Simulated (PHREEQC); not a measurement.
Part of a PHREEQC output (ion-association model, wateq4f.dat) (species under 1e-09 mol/kgw left out):

```
Initial solution 1.

-----------------------------Solution composition------------------------------

	Elements           Molality       Moles

	As(5)             2.100e-02   2.100e-02
	Cl                1.400e-01   1.400e-01
	Mn(2)             1.300e-01   1.300e-01
	Na                1.400e-01   1.400e-01
	S(6)              1.322e-01   1.322e-01

----------------------------Description of solution----------------------------

                                       pH  =   2.411      Charge balance
                                       pe  =   4.000
                        Activity of water  =   0.992
                 Ionic strength (mol/kgw)  =   4.090e-01
                       Mass of water (kg)  =   1.000e+00
                 Total alkalinity (eq/kg)  =  -2.540e-02
                       Temperature (°C)  =  49.00
                  Electrical balance (eq)  =  -1.230e-14
 Percent error, 100*(Cat-|An|)/(Cat+|An|)  =  -0.00
                               Iterations  =   9
                                  Total H  = 1.110798e+02
                                  Total O  = 5.611902e+01

----------------------------Distribution of species----------------------------

                                               Log       Log       Log    mole V
   Species          Molality    Activity  Molality  Activity     Gamma  cm³/mol

   H+              5.087e-03   3.885e-03    -2.294    -2.411    -0.117      0.00
   H2O             5.551e+01   9.915e-01     1.744    -0.004     0.000     18.23
As(5)         2.100e-02
   H2AsO4-         1.290e-02   9.287e-03    -1.889    -2.032    -0.143     (0)
   H3AsO4          8.102e-03   8.902e-03    -2.091    -2.051     0.041     (0)
   HAsO4-2         6.778e-07   1.822e-07    -6.169    -6.739    -0.571     (0)
Cl            1.400e-01
   Cl-             1.309e-01   8.459e-02    -0.883    -1.073    -0.189     (0)
   MnCl+           8.716e-03   5.956e-03    -2.060    -2.225    -0.165     (0)
   MnCl2           2.002e-04   2.199e-04    -3.699    -3.658     0.041     (0)
   MnCl3-          7.499e-06   5.124e-06    -5.125    -5.290    -0.165     (0)
Mn(2)         1.300e-01
   Mn+2            6.875e-02   1.728e-02    -1.163    -1.762    -0.600     (0)
   MnSO4           5.233e-02   5.749e-02    -1.281    -1.240     0.041     (0)
   MnCl+           8.716e-03   5.956e-03    -2.060    -2.225    -0.165     (0)
   MnCl2           2.002e-04   2.199e-04    -3.699    -3.658     0.041     (0)
   MnCl3-          7.499e-06   5.124e-06    -5.125    -5.290    -0.165     (0)
   MnOH+           1.014e-09   6.932e-10    -8.994    -9.159    -0.165     (0)
Na            1.400e-01
   Na+             1.307e-01   9.172e-02    -0.884    -1.038    -0.154     (0)
   NaSO4-          9.341e-03   6.480e-03    -2.030    -2.188    -0.159     (0)
S(6)          1.322e-01
   SO4-2           5.832e-02   1.225e-02    -1.234    -1.912    -0.678     (0)
   MnSO4           5.233e-02   5.749e-02    -1.281    -1.240     0.041     (0)
   HSO4-           1.221e-02   8.174e-03    -1.913    -2.088    -0.174     (0)
   NaSO4-          9.341e-03   6.480e-03    -2.030    -2.188    -0.159     (0)

------------------------------Saturation indices-------------------------------

  Phase               SI** log IAP   log K(322 K,   1 atm)

  As2O5(cr)       -11.91     -4.09    7.82  As2O5
  Birnessite      -27.73     15.87   43.60  MnO2
  H2(g)           -12.82    -16.07   -3.25  H2
  H2O(g)           -0.94     -0.00    0.94  H2O
  Halite           -3.74     -2.11    1.63  NaCl
  Hausmannite     -33.55     21.98   55.53  Mn3O4
  Manganite       -15.88      9.46   25.34  MnOOH
  Mirabilite       -3.95     -4.02   -0.08  Na2SO4:10H2O
  Mn3(AsO4)2:8H2O  -8.09    -36.80  -28.71  Mn3(AsO4)2:8H2O
  MnCl2:4H2O       -7.58     -3.92    3.66  MnCl2:4H2O
  MnSO4            -5.50     -3.67    1.82  MnSO4
  Nsutite         -26.69     15.87   42.56  MnO2
  O2(g)           -50.06    -53.08   -3.03  O2
  Pyrochroite     -12.15      3.05   15.20  Mn(OH)2
  Pyrolusite      -21.95     15.87   37.82  MnO2
  Thenardite       -3.78     -3.99   -0.21  Na2SO4

**For a gas, SI = log10(fugacity). Fugacity = pressure * phi / 1 atm.
  For ideal gases, phi = 1.
```

Question: What share of the Na does its main species hold, and what mean charge does dissolved Na carry?

Answer: Na+ holds 93 % of the Na; over all its species the charge per Na is 0.87.

This is a speciation only: nothing precipitates in the calculation. Away from 25 °C the constants follow the database's enthalpies or fits; those with neither stay at their 25 °C values. The database has no arsenate complexes of Mn. Rows of some solids may be left out of the saturation table. The pe isn't typed and stays at its default of 4, so the indices of metals, sulfur and redox gases mean little. Solids whose constants lack an enthalpy keep their 25 °C log K in the table.
